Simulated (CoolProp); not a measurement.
The fluid at 298.15 K and 0.577 MPa (gas) is heated at constant pressure to 352.6 K. The same conditions are run with several fluids, on thermodynamics alone (safety and materials aside).

Values from CoolProp's reference Helmholtz-energy equation of state of each fluid (propane: Lemmon 2009; R143a: Lemmon and Jacobsen 2000; R1123: Akasaka 2020; CF4 (R14): Platzer 1990; CH2F2 (R32): Tillner-Roth 1997). The equations of Platzer and Polt are older, rougher fits.

### Question
Rank propane, R143a, R1123, CF4 (R14), CH2F2 (R32) by heat (kJ/kg), highest first.

### Answer
propane (103), R143a (57.7), CH2F2 (R32) (52.3), R1123 (50.5), CF4 (R14) (40.5)

```tsv
fluid	final density (kg/m³)
propane	9.19
R143a	17.5
R1123	16.8
CF4 (R14)	17.5
CH2F2 (R32)	10.7
```
